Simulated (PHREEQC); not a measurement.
Predominance of Fe at 25 °C: total Fe 3e-06 mol/kgw, in an inert sodium salt; pH is set by adding NaOH or an inert acid, and the ionic strength runs from 0.0011 to 0.58 mol/kgw over the map. No CO2 enters from the air. The second axis is log10 of total S(6) in mol/kgw; Fe is present as Fe(3), under 0.21 atm of O2. Only these solids could form: Goethite, Jarosite-Na.  Each point names the form that holds most of the Fe.

The numbers come from PHREEQC with the ion-association model, wateq4f.dat.

```
log total S(6) | pH from 1 to 13 in steps of 1
  -0.9 | B  B  A  A  A  A  A  A  A  A  A  A  A
 -1.23 | B  B  A  A  A  A  A  A  A  A  A  A  A
 -1.57 | B  B  A  A  A  A  A  A  A  A  A  A  A
  -1.9 | B  B  A  A  A  A  A  A  A  A  A  A  A
 -2.23 | C  B  A  A  A  A  A  A  A  A  A  A  A
 -2.57 | C  A  A  A  A  A  A  A  A  A  A  A  A
  -2.9 | C  A  A  A  A  A  A  A  A  A  A  A  A
 -3.23 | C  A  A  A  A  A  A  A  A  A  A  A  A
 -3.57 | C  A  A  A  A  A  A  A  A  A  A  A  A
  -3.9 | C  A  A  A  A  A  A  A  A  A  A  A  A
 -4.23 | C  A  A  A  A  A  A  A  A  A  A  A  A
 -4.57 | C  A  A  A  A  A  A  A  A  A  A  A  A
  -4.9 | C  A  A  A  A  A  A  A  A  A  A  A  A
```

Key: A = Goethite (solid), B = FeSO4+, C = Fe+3.

Phases and species missing from the database can't appear, and slow reactions may keep a real system off this map.
